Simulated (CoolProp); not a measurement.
The fluid at 428.93 K and 2.39 MPa flows at 2.9 m/s in a round tube of 12.7 mm bore and 1.5 µm roughness, fully developed (64/Re and Nu = 3.66 if laminar; Colebrook and Gnielinski if turbulent). The same conditions are run with several fluids, on thermodynamics alone (safety and materials aside).

The numbers come from the reference Helmholtz-energy equation of state of each fluid (p-xylene: Zhou 2012; ethylbenzene: Zhou 2012; n-nonane: Lemmon 2006; benzene: Thol 2012; n-dodecane: Lemmon 2004) in CoolProp.

| fluid | Reynolds number | Darcy friction factor | pressure drop (Pa/m) | heat-transfer coefficient (W/(m² K)) | mass flow (kg/h) |
|---|---|---|---|---|---|
| p-xylene | 136000 | 0.0176 | 4310 | 5050 | 978 |
| ethylbenzene | 133000 | 0.0177 | 4360 | 5100 | 985 |
| n-nonane | 108000 | 0.0184 | 3700 | 4680 | 806 |
| benzene | 157000 | 0.0172 | 4130 | 5460 | 960 |
| n-dodecane | 74500 | 0.0197 | 4240 | 4280 | 860 |

Transport values come from each fluid's own correlations; those of ethylbenzene are estimates that may be off by 10 % or more.
